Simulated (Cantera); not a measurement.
Cantera run, input and output.

```python
import numpy as np
import cantera as ct

gas = ct.Solution("gri30.yaml")
gas.TPX = 1775, 13332, {'CH4': 1, 'CO2': 0.63, 'N2': 0.0066}
reactor = ct.IdealGasConstPressureReactor(gas, energy="off", clone=False)
net = ct.ReactorNet([reactor])
net.rtol, net.atol = 1e-08, 1e-18
show = ['CH4', 'CO2', 'H2', 'C2H', 'CH2', 'HO2', 'H2O2']
times = np.geomspace(1e-05, 50, 11)

steps = ct.SolutionArray(gas, extra=["t"])
rows = []
print(f"{'t/s':>10s}{'T/K':>9s}{'P/Pa':>11s}" + "".join(f"{s:>11s}" for s in show))
for t in times:
    while net.time < t:
        t_next = net.step()
        steps.append(gas.state, t=t_next)
    rows.append([np.interp(t, steps.t, y) for y in (steps.T, steps.P, *steps(*show).X.T)])
    print(f"{t:10.3e}{rows[-1][0]:9.1f}{rows[-1][1]:11.4g}" + "".join(f"{x:11.3e}" for x in rows[-1][2:]))
rate = np.gradient(steps.T, steps.t)
print("integrator steps:", len(steps.t))
if steps.T.max() > steps.T[0] + 200:
    print(f"time of steepest temperature rise: {steps.t[rate.argmax()]:.4e} s")
gas.TPX = 1775, 13332, {'CH4': 1, 'CO2': 0.63, 'N2': 0.0066}
gas.equilibrate("TP")
print(f"equilibrium (TP): T = {gas.T:.1f} K  " + "  ".join(f"{s} {gas[s].X[0]:.3e}" for s in show))
```

Output:

```
       t/s      T/K       P/Pa        CH4        CO2         H2        C2H        CH2        HO2       H2O2
 1.000e-05   1775.0  1.333e+04  6.109e-01  3.849e-01  5.716e-05  5.579e-18  1.008e-09  6.111e-15  2.838e-16
 4.676e-05   1775.0  1.333e+04  6.103e-01  3.848e-01  2.793e-04  2.593e-14  2.424e-08  1.549e-14  9.403e-16
 2.187e-04   1775.0  1.333e+04  6.070e-01  3.843e-01  1.836e-03  6.977e-11  4.181e-07  1.561e-14  9.720e-16
 1.023e-03   1775.0  1.333e+04  5.587e-01  3.758e-01  3.665e-02  2.543e-08  2.899e-06  6.403e-14  6.624e-15
 4.782e-03   1775.0  1.333e+04  3.039e-01  2.967e-01  2.595e-01  5.156e-07  2.316e-06  3.417e-13  8.933e-14
 2.236e-02   1775.0  1.333e+04  9.547e-02  1.514e-01  3.761e-01  1.105e-06  1.490e-06  8.439e-13  7.169e-13
 1.046e-01   1775.0  1.333e+04  1.938e-02  3.037e-02  3.825e-01  1.633e-06  1.050e-06  7.054e-13  2.556e-12
 4.890e-01   1775.0  1.333e+04  1.160e-02  1.531e-02  4.662e-01  9.935e-07  4.637e-07  1.441e-13  5.259e-13
 2.287e+00   1775.0  1.333e+04  4.698e-03  3.137e-03  5.351e-01  5.625e-07  1.375e-07  4.995e-15  1.779e-14
 1.069e+01   1775.0  1.333e+04  1.022e-03  2.346e-05  5.540e-01  4.729e-07  2.624e-08  2.721e-19  9.546e-19
 5.000e+01   1775.0  1.333e+04  9.075e-04  6.418e-08  5.542e-01  4.726e-07  2.323e-08  2.270e-24  7.288e-24
integrator steps: 1994
equilibrium (TP): T = 1775.0 K  CH4 8.950e-04  CO2 6.490e-08  H2 5.543e-01  C2H 4.596e-07  CH2 2.291e-08  HO2 2.322e-24  H2O2 7.453e-24
```

Cantera simulation using GRI-Mech 3.0 (53 species, 325 reactions); the numbers are that mechanism's predictions, not measurements.
